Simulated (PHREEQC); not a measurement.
Part of a PHREEQC output (ion-association model, phreeqc.dat) (species under 1e-09 mol/kgw left out):

```
Initial solution 1.

-----------------------------Solution composition------------------------------

	Elements           Molality       Moles

	Al                5.000e-04   5.000e-04
	Fe(3)             5.600e-04   5.600e-04
	S(6)              1.006e-01   1.006e-01

----------------------------Description of solution----------------------------

                                       pH  =   1.082      Charge balance
                                       pe  =   4.000
    Specific Conductance (µS/cm,  89°C)  = 93852
                        Density (g/cm³)  =   0.97179
                               Volume (L)  =   1.03923
                        Activity of water  =   0.997
                 Ionic strength (mol/kgw)  =   1.110e-01
                       Mass of water (kg)  =   1.000e+00
                 Total alkalinity (eq/kg)  =  -1.991e-01
                       Temperature (°C)  =  89.00
                  Electrical balance (eq)  =   2.960e-12
 Percent error, 100*(Cat-|An|)/(Cat+|An|)  =   0.00
                               Iterations  =  16
                                  Total H  = 1.112105e+02
                                  Total O  = 5.590860e+01

----------------------------Distribution of species----------------------------

                                               Log       Log       Log    mole V
   Species          Molality    Activity  Molality  Activity     Gamma  cm³/mol

   H+              1.033e-01   8.275e-02    -0.986    -1.082    -0.096      0.00
   H2O             5.551e+01   9.965e-01     1.744    -0.002     0.000     18.65
Al            5.000e-04
   AlSO4+          3.041e-04   2.261e-04    -3.517    -3.646    -0.129     (0)
   Al+3            1.610e-04   2.188e-05    -3.793    -4.660    -0.867    -45.74
   Al(SO4)2-       2.027e-05   1.507e-05    -4.693    -4.822    -0.129     (0)
   AlHSO4+2        1.428e-05   4.456e-06    -4.845    -5.351    -0.506     (0)
   AlOH+2          3.159e-07   1.039e-07    -6.500    -6.983    -0.483    -29.74
Fe(3)         5.600e-04
   FeSO4+          2.673e-04   2.008e-04    -3.573    -3.697    -0.124     (0)
   FeHSO4+2        2.363e-04   7.374e-05    -3.627    -4.132    -0.506     (0)
   Fe+3            2.544e-05   3.458e-06    -4.594    -5.461    -0.867     (0)
   FeOH+2          1.877e-05   5.980e-06    -4.727    -5.223    -0.497     (0)
   Fe(SO4)2-       1.192e-05   8.908e-06    -4.924    -5.050    -0.126     (0)
   Fe(OH)2+        2.323e-07   1.759e-07    -6.634    -6.755    -0.121     (0)
   Fe2(OH)2+4      1.151e-08   1.091e-10    -7.939    -9.962    -2.023     (0)
S(6)          1.006e-01
   HSO4-           9.447e-02   7.061e-02    -1.025    -1.151    -0.126     41.59
   SO4-2           5.232e-03   1.650e-03    -2.281    -2.782    -0.501     16.25
   AlSO4+          3.041e-04   2.261e-04    -3.517    -3.646    -0.129     (0)
   FeSO4+          2.673e-04   2.008e-04    -3.573    -3.697    -0.124     (0)
   FeHSO4+2        2.363e-04   7.374e-05    -3.627    -4.132    -0.506     (0)
   Al(SO4)2-       2.027e-05   1.507e-05    -4.693    -4.822    -0.129     (0)
   AlHSO4+2        1.428e-05   4.456e-06    -4.845    -5.351    -0.506     (0)
   Fe(SO4)2-       1.192e-05   8.908e-06    -4.924    -5.050    -0.126     (0)

------------------------------Saturation indices-------------------------------

  Phase               SI** log IAP   log K(362 K,   1 atm)

  Al(OH)3(a)       -8.79     -1.42    7.37  Al(OH)3
  Fe(OH)3(a)       -7.11     -2.22    4.89  Fe(OH)3
  Gibbsite         -6.57     -1.42    5.16  Al(OH)3
  Goethite          0.66     -2.22   -2.88  FeOOH
  H2(g)           -10.42    -13.54   -3.12  H2
  H2O(g)           -0.18     -0.00    0.18  H2O
  Hematite          3.57     -4.43   -8.00  Fe2O3
  O2(g)           -45.18    -48.29   -3.11  O2

**For a gas, SI = log10(fugacity). Fugacity = pressure * phi / 1 atm.
  For ideal gases, phi = 1.
```

Question: What share of the Fe does its main species hold, and what mean charge does dissolved Fe carry?

Answer: FeSO4+ holds 48 % of the Fe; over all its species the charge per Fe is 1.50.

Precipitation was switched off in this run. Examples of supersaturated solids here: Hematite (slow to form), Goethite (slow to form). Others may be too. Away from 25 °C the constants follow the database's enthalpies or fits; those with neither stay at their 25 °C values. Rows of some solids may be left out of the saturation table. The pe isn't typed and stays at its default of 4, so the indices of metals, sulfur and redox gases mean little. Solids whose constants lack an enthalpy keep their 25 °C log K in the table.
